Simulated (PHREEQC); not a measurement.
Part of a PHREEQC output (ion-association model, phreeqc.dat) (species under 1e-09 mol/kgw left out):

```
Initial solution 1.

-----------------------------Solution composition------------------------------

	Elements           Molality       Moles

	P                 8.100e-02   8.100e-02
	S(6)              1.800e-04   1.800e-04

----------------------------Description of solution----------------------------

                                       pH  =   1.787      Charge balance
                                       pe  =   4.000
    Specific Conductance (µS/cm,  74°C)  = 14847
                        Density (g/cm³)  =   0.97970
                               Volume (L)  =   1.02885
                        Activity of water  =   0.998
                 Ionic strength (mol/kgw)  =   1.854e-02
                       Mass of water (kg)  =   1.000e+00
                 Total alkalinity (eq/kg)  =  -8.136e-02
                       Temperature (°C)  =  74.00
                  Electrical balance (eq)  =   2.447e-16
 Percent error, 100*(Cat-|An|)/(Cat+|An|)  =   0.00
                               Iterations  =  11
                                  Total H  = 1.112558e+02
                                  Total O  = 5.583094e+01

----------------------------Distribution of species----------------------------

                                               Log       Log       Log    mole V
   Species          Molality    Activity  Molality  Activity     Gamma  cm³/mol

   H+              1.850e-02   1.633e-02    -1.733    -1.787    -0.054      0.00
   H2O             5.551e+01   9.983e-01     1.744    -0.001     0.000     18.47
P             8.100e-02
   H3PO4           6.272e-02   6.299e-02    -1.203    -1.201     0.002     48.97
   H2PO4-          1.828e-02   1.587e-02    -1.738    -1.799    -0.061     31.79
   HPO4-2          1.357e-07   7.639e-08    -6.867    -7.117    -0.249      3.99
S(6)          1.800e-04
   HSO4-           1.407e-04   1.213e-04    -3.852    -3.916    -0.064     41.50
   SO4-2           3.933e-05   2.211e-05    -4.405    -4.655    -0.250     16.02

------------------------------Saturation indices-------------------------------

  Phase               SI** log IAP   log K(347 K,   1 atm)

  H2(g)           -11.77    -14.91   -3.13  H2
  H2O(g)           -0.44     -0.00    0.44  H2O
  O2(g)           -45.89    -48.99   -3.10  O2

**For a gas, SI = log10(fugacity). Fugacity = pressure * phi / 1 atm.
  For ideal gases, phi = 1.
```

### Question
What share of the P does its main species hold, and what mean charge does dissolved P carry?

### Answer
H3PO4 holds 77 % of the P; over all its species the charge per P is -0.23.

Precipitation was switched off in this run. Constants without temperature data keep their 25 °C values here. Rows of some solids may be left out of the saturation table. The pe isn't typed and stays at its default of 4, so the indices of metals, sulfur and redox gases mean little. Solids whose constants lack an enthalpy keep their 25 °C log K in the table.
